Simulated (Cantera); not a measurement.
Predominance diagram of Cu at 802 °C against the partial pressures of O₂ and H₂O (log10, bar). Standard-state values (1 bar) from the NASA 1993 polynomials, evaluated with Cantera. Candidates: Cu(s), CuO(s), Cu(OH)₂(s), Cu₂O(s). Only these pure phases compete in this equilibrium. 

**Question.** Which phase is stable at these pairs, and which metal-bearing vapour leads over it? (-15.2, -12.8); (-20.3, -5.7); (-6.8, -8.5); (-6.8, -9.9); (-13.5, -7.1); (-1.7, -11.3); (-6.8, 0)

**Answer.** 
```
log p(O₂)  log p(H₂O)    phase  chief vapour  log p (bar)
---------  ----------  -------  ------------  -----------
-15.2           -12.8    Cu(s)            Cu         -9.6
-20.3            -5.7    Cu(s)            Cu         -9.6
-6.8             -8.5  Cu₂O(s)            Cu        -10.1
-6.8             -9.9  Cu₂O(s)            Cu        -10.1
-13.5            -7.1    Cu(s)            Cu         -9.6
-1.7            -11.3   CuO(s)            Cu        -11.7
-6.8                0  Cu₂O(s)            Cu        -10.1
```
